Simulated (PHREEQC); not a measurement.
Metal-bearing waste water: speciation

Make-up at 25 °C: 0.12 mol ZnSO4, 0.0038 mol NiCl2 and 3.9e-05 mol Na2SO4 per kg of water. Closed to the air; pH follows from the charge balance.

The numbers come from PHREEQC with the ion-association model, wateq4f.dat.

Problem. Give the saturation index SI = log(IAP/K) of Goslarite (ZnSO4:7H2O), Zn(OH)2-e (Zn(OH)2), Ni(OH)2 (Ni(OH)2), before anything precipitates. Which could form?

Solution. Goslarite -1.73; Zn(OH)2-e -2.27; Ni(OH)2 -2.99. All of them are undersaturated. (pH 5.49.)
